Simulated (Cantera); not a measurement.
An isothermal, constant-pressure homogeneous reactor starts with C₂H₆ : O₂ : N₂ = 0.026 : 0.0014 : 1 (molar parts), equivalence ratio 65, at 1425 K and 10.0 bar.

Detailed kinetics in Cantera: GRI-Mech 3.0 (53 species, 325 reactions). GRI-Mech 3.0 stops at C3 and has no aromatics, soot or wall deposition, so with more carbon than oxygen in the feed, carbon stays in small species such as C2H2 where larger ones or solid carbon would form.

One state of this run: x C₂H₆ = 1.32e-5; x O₂ = 3.27e-12; x NO = 1.64e-10; x HO₂ = <1e-12; x CH₂ = 3.13e-11; x CH₂CO = 8.57e-8; x CH₄ = 0.00676. x: mole fraction; the columns are a selection and need not sum to one.

Question: Which value of t (s) does it belong to?
A. 0.476
B. 0.116
C. 8.00
D. 0.000100

Answer: B, 0.116
